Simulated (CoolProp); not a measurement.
The fluid at 298.15 K and 1.13 MPa flows at 0.52 m/s in a round tube of 25 mm bore and 1.5 µm roughness, fully developed (64/Re and Nu = 3.66 if laminar; Colebrook and Gnielinski if turbulent). The same conditions are run with several fluids, on thermodynamics alone (safety and materials aside).

Values from CoolProp's reference Helmholtz-energy equation of state of each fluid (R123: Younglove 1994; n-octane: Beckmüller 2019; n-dodecane: Lemmon 2004; R1234ze(E): Thol 2016; ethylbenzene: Zhou 2012).

Q: Rank R123, n-octane, n-dodecane, R1234ze(E), ethylbenzene by Reynolds number, highest first.

A: R1234ze(E) (79700), R123 (45000), ethylbenzene (18200), n-octane (17600), n-dodecane (7050)

```csv
fluid,Darcy friction factor,pressure drop (Pa/m),heat-transfer coefficient (W/(m² K)),mass flow (kg/h)
R123,0.0216,171,845,1350
n-octane,0.0268,102,733,643
n-dodecane,0.0340,137,463,686
R1234ze(E),0.0192,121,1090,1070
ethylbenzene,0.0266,124,747,793
```

Transport values come from each fluid's own correlations; those of R1234ze(E), ethylbenzene are estimates that may be off by 10 % or more.
